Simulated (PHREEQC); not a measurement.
Part of a PHREEQC output (ion-association model, phreeqc.dat) (species under 1e-09 mol/kgw left out):

```
Initial solution 1.

-----------------------------Solution composition------------------------------

	Elements           Molality       Moles

	K                 2.400e-03   2.400e-03
	Na                5.000e-03   5.000e-03
	S(6)              3.700e-03   3.700e-03

----------------------------Description of solution----------------------------

                                       pH  =   7.040      Charge balance
                                       pe  =   4.000
    Specific Conductance (µS/cm,  25°C)  = 892
                        Density (g/cm³)  =   0.99754
                               Volume (L)  =   1.00304
                        Activity of water  =   1.000
                 Ionic strength (mol/kgw)  =   1.090e-02
                       Mass of water (kg)  =   1.000e+00
                 Total alkalinity (eq/kg)  =   4.051e-18
                       Temperature (°C)  =  25.00
                  Electrical balance (eq)  =   2.095e-12
 Percent error, 100*(Cat-|An|)/(Cat+|An|)  =   0.00
                               Iterations  =   3
                                  Total H  = 1.110124e+02
                                  Total O  = 5.552102e+01

----------------------------Distribution of species----------------------------

                                               Log       Log       Log    mole V
   Species          Molality    Activity  Molality  Activity     Gamma  cm³/mol

   OH-             1.237e-07   1.108e-07    -6.908    -6.955    -0.048     -4.03
   H+              1.003e-07   9.130e-08    -6.999    -7.040    -0.041      0.00
   H2O             5.551e+01   9.998e-01     1.744    -0.000     0.000     18.07
K             2.400e-03
   K+              2.361e-03   2.117e-03    -2.627    -2.674    -0.047      9.07
   KSO4-           3.905e-05   3.522e-05    -4.408    -4.453    -0.045     34.17
Na            5.000e-03
   Na+             4.941e-03   4.447e-03    -2.306    -2.352    -0.046     -1.37
   NaSO4-          5.852e-05   5.276e-05    -4.233    -4.278    -0.045     14.36
S(6)          3.700e-03
   SO4-2           3.602e-03   2.368e-03    -2.443    -2.626    -0.182     14.79
   NaSO4-          5.852e-05   5.276e-05    -4.233    -4.278    -0.045     14.36
   KSO4-           3.905e-05   3.522e-05    -4.408    -4.453    -0.045     34.17
   HSO4-           2.339e-08   2.102e-08    -7.631    -7.677    -0.047     40.34

------------------------------Saturation indices-------------------------------

  Phase               SI** log IAP   log K(298 K,   1 atm)

  H2(g)           -22.13    -25.23   -3.10  H2
  H2O(g)           -1.50     -0.00    1.50  H2O
  O2(g)           -39.03    -41.92   -2.89  O2

**For a gas, SI = log10(fugacity). Fugacity = pressure * phi / 1 atm.
  For ideal gases, phi = 1.
```

**Question.** What share of the K does its main species hold, and what mean charge does dissolved K carry?

**Answer.** K+ holds 98 % of the K; over all its species the charge per K is 0.97.

This is a speciation only: nothing precipitates in the calculation. Rows of some solids may be left out of the saturation table. The pe isn't typed and stays at its default of 4, so the indices of metals, sulfur and redox gases mean little.
